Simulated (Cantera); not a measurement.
Stirred combustor or abatement burner

A perfectly stirred reactor is fed with 11.5 % CH4, 17.7 % O2, 66.6 % N2, 4.15 % CO2, equivalence ratio 1.3, at 900 Torr; it is adiabatic with a 300 K inlet, and is followed from long to short residence time, starting on the burning branch (τ in s: 0.33, 0.13, 0.055, 0.023, 0.0094, 0.0039, 0.0016, 0.00066, 0.00027, 0.00011, 4.7e-05, 1.9e-05, 7.9e-06).

Cantera simulation using GRI-Mech 3.0 (53 species, 325 reactions); the numbers are that mechanism's predictions, not measurements.

| τ (s) | T (K) | x CH4 | x O2 | x C2H4 | x CH2O | x H2O2 | x C2H6 |
|---|---|---|---|---|---|---|---|
| 0.33 | 1961 | 5.74e-5 | 6.93e-5 | 4.77e-8 | 1.14e-6 | 2.83e-9 | 3.38e-9 |
| 0.13 | 1959 | 7.72e-5 | 0.000130 | 1.14e-7 | 2.07e-6 | 5.28e-9 | 8.53e-9 |
| 0.055 | 1955 | 9.62e-5 | 0.000226 | 2.23e-7 | 3.45e-6 | 9.54e-9 | 1.73e-8 |
| 0.023 | 1949 | 0.000122 | 0.000395 | 4.15e-7 | 5.68e-6 | 1.71e-8 | 3.29e-8 |
| 0.0094 | 1940 | 0.000170 | 0.000711 | 8.29e-7 | 9.65e-6 | 2.94e-8 | 6.70e-8 |
| 0.0039 | 1928 | 0.000268 | 0.00131 | 1.91e-6 | 1.71e-5 | 4.75e-8 | 1.59e-7 |
| 0.0016 | 1909 | 0.000500 | 0.00258 | 5.71e-6 | 3.30e-5 | 7.61e-8 | 5.09e-7 |
| 0.00066 | 1869 | 0.00124 | 0.00602 | 2.74e-5 | 7.59e-5 | 1.43e-7 | 3.01e-6 |
| 0.00027 | 300 | 0.115 | 0.177 | <1e-12 | <1e-12 | <1e-12 | <1e-12 |
| 0.00011 | 300 | 0.115 | 0.177 | <1e-12 | <1e-12 | <1e-12 | <1e-12 |
| 4.7e-5 | 300 | 0.115 | 0.177 | <1e-12 | <1e-12 | <1e-12 | <1e-12 |
| 1.9e-5 | 300 | 0.115 | 0.177 | <1e-12 | <1e-12 | <1e-12 | <1e-12 |
| 7.9e-6 | 300 | 0.115 | 0.177 | <1e-12 | <1e-12 | <1e-12 | <1e-12 |
x: mole fraction; the columns are a selection and need not sum to one.
